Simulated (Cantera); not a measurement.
Stirred combustor or abatement burner

A perfectly stirred reactor is fed with C2H4 : O2 : N2 : CO2 : H2 = 1 : 2.5 : 9.4 : 0.26 : 0.17 (molar parts), equivalence ratio 1.2, at 0.740 bar; it is adiabatic with a 600 K inlet, and is followed from long to short residence time, starting on the burning branch (τ in s: 0.072, 0.034, 0.016, 0.0072, 0.0034, 0.0016, 0.00073, 0.00034, 0.00016, 7.3e-05, 3.4e-05, 1.6e-05).

Cantera simulation using GRI-Mech 3.0 (53 species, 325 reactions); the numbers are that mechanism's predictions, not measurements. GRI-Mech 3.0 was tuned for natural gas; its chemistry of ethylene as a main component is partial and can be far from experiment.

| τ (s) | T (K) | x C2H4 | x O2 | x CO2 | x H2O | x CH2O | x N2O | x H2O2 |
|---|---|---|---|---|---|---|---|---|
| 0.072 | 2441 | 1.03e-6 | 0.00235 | 0.0886 | 0.133 | 2.25e-7 | 8.32e-8 | 3.57e-8 |
| 0.034 | 2427 | 2.00e-6 | 0.00285 | 0.0878 | 0.132 | 4.09e-7 | 8.30e-8 | 3.90e-8 |
| 0.016 | 2403 | 3.76e-6 | 0.00368 | 0.0865 | 0.130 | 6.99e-7 | 7.99e-8 | 4.38e-8 |
| 0.0072 | 2366 | 7.11e-6 | 0.00498 | 0.0844 | 0.128 | 1.17e-6 | 7.28e-8 | 5.07e-8 |
| 0.0034 | 2321 | 1.29e-5 | 0.00656 | 0.0821 | 0.125 | 1.88e-6 | 6.45e-8 | 5.95e-8 |
| 0.0016 | 2268 | 2.38e-5 | 0.00837 | 0.0795 | 0.121 | 3.08e-6 | 5.75e-8 | 7.12e-8 |
| 0.00073 | 2211 | 4.69e-5 | 0.0104 | 0.0768 | 0.118 | 5.46e-6 | 5.28e-8 | 8.66e-8 |
| 0.00034 | 2160 | 9.53e-5 | 0.0125 | 0.0740 | 0.115 | 1.02e-5 | 5.03e-8 | 1.04e-7 |
| 0.00016 | 2112 | 0.000204 | 0.0152 | 0.0705 | 0.113 | 2.04e-5 | 4.90e-8 | 1.25e-7 |
| 7.3e-5 | 2053 | 0.000503 | 0.0204 | 0.0642 | 0.111 | 4.65e-5 | 4.72e-8 | 1.62e-7 |
| 3.4e-5 | 1935 | 0.00168 | 0.0339 | 0.0510 | 0.106 | 0.000132 | 3.90e-8 | 2.85e-7 |
| 1.6e-5 | 600 | 0.0750 | 0.188 | 0.0195 | <1e-12 | <1e-12 | <1e-12 | <1e-12 |
x: mole fraction; the columns are a selection and need not sum to one.
